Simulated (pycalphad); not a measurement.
All values are pycalphad results on the COST 507 light-alloy database (1999) (1 atm), not direct measurements. No gas phase is included, though pure Mn would boil below 2327 °C. The data set is of 1999 and partly superseded. Not assessed as a whole: an extrapolation from subsystems, which can miss ternary compounds. Diffusion is slow at the low end, where real alloys seldom reach equilibrium.

Molar enthalpy of Ti-1.423Mn-0.2817Si (wt.%) in equilibrium (SER reference):

```csv
T (°C),H (kJ/mol),phases
2327,99.31,liquid
2177,92.38,liquid
2027,85.45,liquid
1877,78.51,liquid
1727,71.58,liquid
1652,68.11,liquid
1577,51.74,bcc + liquid
1502,48.76,bcc
1427,46.14,bcc
1277,41.12,bcc
1127,36.34,bcc
977,31.77,bcc
827,25.35,bcc + hcp
677,18.47,hcp + bcc + SITI3
527,13.31,hcp + ALPHA_TIMN + SITI3
377,8.67,hcp + ALPHA_TIMN + SITI3
227,4.31,hcp + ALPHA_TIMN + SITI3
```

Cooling from 1652 °C to 1502 °C, across the freezing range, releases 19.4 kJ/mol, or 404 J/g. The slope is 46 J/(mol K) in the liquid and 35 J/(mol K) just below the solidus, where it includes any heat of precipitation. Liquidus 1643 °C, solidus 1569 °C. Changes were sought between steps of 75 K, so a narrower field can be missed.

Database names, with the compositions (at.%) that they take in these runs: SITI3: Ti 75 Si 25; ALPHA_TIMN: Ti 50 Mn 50.
